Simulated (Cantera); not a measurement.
What does this Cantera script print?

```python
import numpy as np
import cantera as ct

gas_names = """
    NF3 BF3 BCL3 CL
""".split()
cond_names = """
    B(b) B(L) BN(s)
""".split()


# ... load() reads the species with a 1 bar reference pressure and builds the phases ...
species = {s.name: s for s in load("nasa_gas.yaml", gas_names) + load("nasa_condensed.yaml", cond_names)}
# Each term lists the table entries of one substance; the one whose range holds T is used.
reactions = {
    '2 B + NF3(g) = BF3(g) + BN':
        [(-2, ['B(b)', 'B(L)']), (-1, ['NF3']), (1, ['BF3']), (1, ['BN(s)'])],
    'NF3(g) + 2 BCl3(g) = BF3(g) + 6 Cl(g) + BN':
        [(-1, ['NF3']), (-2, ['BCL3']), (1, ['BF3']), (6, ['CL']), (1, ['BN(s)'])],
}


def pick(names, T):
    return next(species[n] for n in names if species[n].thermo.min_temp <= T <= species[n].thermo.max_temp)


results = []
for label, terms in reactions.items():
    print(label)
    print("     T/K   dH/kJ  dS/(J/K)   dG/kJ   log10 K")
    for T in [548, 648, 748, 848, 948, 1048, 1148]:
        used = [(nu, pick(names, T)) for nu, names in terms]
        dH = sum(nu * s.thermo.h(T) for nu, s in used) / 1e6
        dS = sum(nu * s.thermo.s(T) for nu, s in used) / 1e3
        dG = dH - T * dS / 1e3
        logK = -dG * 1e6 / (ct.gas_constant * T * np.log(10))
        results.append((label, T, dH, dS, dG, logK, [s.name for _, s in used]))
        print(f"{T:8g} {dH:8.1f} {dS:8.1f} {dG:8.1f} {logK:8.2f}")
```

It prints:

```
2 B + NF3(g) = BF3(g) + BN
     T/K   dH/kJ  dS/(J/K)   dG/kJ   log10 K
     548  -1257.3     -9.1  -1252.3   119.37
     648  -1258.4    -11.0  -1251.3   100.86
     748  -1259.6    -12.7  -1250.1    87.30
     848  -1260.7    -14.0  -1248.8    76.92
     948  -1261.8    -15.2  -1247.3    68.73
    1048  -1262.8    -16.2  -1245.7    62.09
    1148  -1263.8    -17.2  -1244.1    56.60
NF3(g) + 2 BCl3(g) = BF3(g) + 6 Cl(g) + BN
     T/K   dH/kJ  dS/(J/K)   dG/kJ   log10 K
     548    283.6    431.0     47.5    -4.52
     648    285.3    433.8      4.2    -0.34
     748    286.9    436.1    -39.3     2.74
     848    288.4    437.9    -83.0     5.11
     948    289.8    439.4   -126.8     6.99
    1048    291.1    440.8   -170.9     8.52
    1148    292.4    442.0   -215.0     9.78
```

Source: NASA polynomial tables (part measured, part estimated), evaluated in Cantera. Condensed species are held in their standard states even where they would react or evaporate.
